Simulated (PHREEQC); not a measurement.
PHREEQC input (ion-association model, phreeqc.dat):

```
SOLUTION 1
  temp 25
  units mmol/kgw
  pH 7 charge
  Cl 92
  Cu(2) 35
  N(5) 4.2
  Zn 2.1
END
```

Output (species under 1e-12 mol/kgw left out):

```
Initial solution 1.

-----------------------------Solution composition------------------------------

	Elements           Molality       Moles

	Cl                9.200e-02   9.200e-02
	Cu(2)             3.500e-02   3.500e-02
	N(5)              4.200e-03   4.200e-03
	Zn                2.100e-03   2.100e-03

----------------------------Description of solution----------------------------

                                       pH  =   1.746      Charge balance
                                       pe  =   4.000
    Specific Conductance (µS/cm,  25°C)  = 14599
                        Density (g/cm³)  =   1.00205
                               Volume (L)  =   1.00385
                        Activity of water  =   0.997
                 Ionic strength (mol/kgw)  =   1.270e-01
                       Mass of water (kg)  =   1.000e+00
                 Total alkalinity (eq/kg)  =  -2.200e-02
                       Temperature (°C)  =  25.00
                  Electrical balance (eq)  =   5.424e-13
 Percent error, 100*(Cat-|An|)/(Cat+|An|)  =   0.00
                               Iterations  =   7
                                  Total H  = 1.110344e+02
                                  Total O  = 5.551882e+01

----------------------------Distribution of species----------------------------

                                               Log       Log       Log    mole V
   Species          Molality    Activity  Molality  Activity     Gamma  cm³/mol

   H+              2.200e-02   1.794e-02    -1.658    -1.746    -0.089      0.00
   H2O             5.551e+01   9.974e-01     1.744    -0.001     0.000     18.07
Cl            9.200e-02
   Cl-             8.882e-02   6.654e-02    -1.052    -1.177    -0.125     18.38
   CuCl+           2.857e-03   2.148e-03    -2.544    -2.668    -0.124      1.00
   ZnCl+           1.600e-04   1.203e-04    -3.796    -3.920    -0.124    -14.15
   CuCl2           7.455e-05   7.677e-05    -4.128    -4.115     0.013     31.02
   ZnCl2           8.140e-06   8.382e-06    -5.089    -5.077     0.013    102.03
   ZnCl3-          8.322e-07   6.258e-07    -6.080    -6.204    -0.124     16.31
   ZnCl4-2         6.000e-08   2.087e-08    -7.222    -7.680    -0.459    146.80
   CuCl3-          2.410e-08   1.812e-08    -7.618    -7.742    -0.124     (0)
   ZnOHCl          7.989e-11   8.226e-11   -10.097   -10.085     0.013     (0)
   CuCl4-2         1.738e-11   6.044e-12   -10.760   -11.219    -0.459     (0)
Cu(2)         3.500e-02
   Cu+2            3.207e-02   1.199e-02    -1.494    -1.921    -0.427    -25.89
   CuCl+           2.857e-03   2.148e-03    -2.544    -2.668    -0.124      1.00
   CuCl2           7.455e-05   7.677e-05    -4.128    -4.115     0.013     31.02
   CuCl3-          2.410e-08   1.812e-08    -7.618    -7.742    -0.124     (0)
   CuOH+           8.867e-09   6.667e-09    -8.052    -8.176    -0.124     (0)
   Cu2(OH)2+2      5.588e-11   1.945e-11   -10.253   -10.711    -0.458     (0)
   CuCl4-2         1.738e-11   6.044e-12   -10.760   -11.219    -0.459     (0)
N(5)          4.200e-03
   NO3-            4.200e-03   3.081e-03    -2.377    -2.511    -0.135     29.81
Zn            2.100e-03
   Zn+2            1.931e-03   6.717e-04    -2.714    -3.173    -0.459    -24.62
   ZnCl+           1.600e-04   1.203e-04    -3.796    -3.920    -0.124    -14.15
   ZnCl2           8.140e-06   8.382e-06    -5.089    -5.077     0.013    102.03
   ZnCl3-          8.322e-07   6.258e-07    -6.080    -6.204    -0.124     16.31
   ZnCl4-2         6.000e-08   2.087e-08    -7.222    -7.680    -0.459    146.80
   ZnOHCl          7.989e-11   8.226e-11   -10.097   -10.085     0.013     (0)
   ZnOH+           5.330e-11   4.094e-11   -10.273   -10.388    -0.115     (0)

------------------------------Saturation indices-------------------------------

  Phase               SI** log IAP   log K(298 K,   1 atm)

  H2(g)           -11.54    -14.64   -3.10  H2
  H2O(g)           -1.50     -0.00    1.50  H2O
  O2(g)           -60.21    -63.10   -2.89  O2
  Zn(OH)2(e)      -11.18      0.32   11.50  Zn(OH)2

**For a gas, SI = log10(fugacity). Fugacity = pressure * phi / 1 atm.
  For ideal gases, phi = 1.
```

No solid was allowed to form. Rows of some solids may be left out of the saturation table. The pe isn't typed and stays at its default of 4, so the indices of metals, sulfur and redox gases mean little.
